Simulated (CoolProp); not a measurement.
Vapour-liquid equilibrium of R134a (1) + CF3OCH3 (HFE-143m) (2) at 323.8 K; x and y are mole fractions of (1).

The numbers come from the multi-fluid Helmholtz-energy mixture model, Tillner-Roth 1994 and Akasaka 2012; pair parameters Bell 2016 in CoolProp.

```tsv
x	bubble pressure, mixture model (MPa)	bubble pressure, Raoult's law (MPa)	y, mixture model	y, Raoult's law
0.05	1.155	1.152	0.058	0.058
0.15	1.181	1.172	0.169	0.172
0.25	1.204	1.191	0.276	0.281
0.35	1.226	1.211	0.379	0.387
0.45	1.247	1.231	0.479	0.490
0.55	1.266	1.251	0.576	0.589
0.65	1.284	1.270	0.672	0.685
0.75	1.301	1.290	0.767	0.779
0.85	1.317	1.310	0.861	0.869
0.95	1.332	1.330	0.954	0.957
```

The largest gap from Raoult's law is +1.3 % in bubble pressure, at x = 0.45. No azeotrope shows between x = 0.05 and 0.95.

The pair parameters rest on a limited set of measurements; away from them the model extrapolates.
